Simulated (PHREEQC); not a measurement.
Consider water at 25 °C with 1.9 mol/kgw CaCl2, 0.0099 mol/kgw H3BO3 and 0.039 mol/kgw KOH. Closed to the air; pH follows from the charge balance.

Model: Pitzer model, pitzer.dat, run in PHREEQC.

Problem. Give the saturation index SI = log(IAP/K) of Sylvite (KCl), Portlandite (Ca(OH)2), Boric_acid,s (B(OH)3), before anything precipitates. Which could form?

Solution. Sylvite -2.07; Portlandite -0.61; Boric_acid,s -5.59. All of them are undersaturated. (pH 10.99.)

In brines, pH and single-ion activities rest on the MacInnes convention.

A positive SI says that a solid can form, not how fast.
